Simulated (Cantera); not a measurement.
Charge: 1 mol Si, 1.1 mol NH₃, 2.5 mol CO, held at 5.78 Torr.

Cantera equilibrium calculation (NASA polynomials, part measured and part estimated; ideal gas, pure solids and liquids). Candidate condensed phases: C, C₆H₆, C₇H₈, C₈H₁₈, H₂O, Si, SiC, SiO₂, Si₂N₂O, Si₃N₄; 151 gas species. The numbers say what is thermodynamically allowed, not how fast it happens. All values below are at 1798 K.

Base state: CO 0.425, H₂ 0.349, N₂ 0.117, SiO 0.106, H 0.00237, HCN 0.000182, Si 6.43e-5 (mole fractions); condensed: SiC(s).

Q: What changes in the equilibrium state with this change: Si replaced by Cu?

A: 
```csv
species,before,after
CO,0.425,0.495
H₂,0.349,0.325
N₂,0.117,0.109
SiO,0.106,0
Cu,0,0.0687
Cu₂,0,0.000131
Si,6.43e-5,0
"SiC(s), mol",0.499,0
"Cu(l), mol",0,0.651
```
Further candidate phases: Cu, CuO, Cu(OH)₂, Cu₂O.
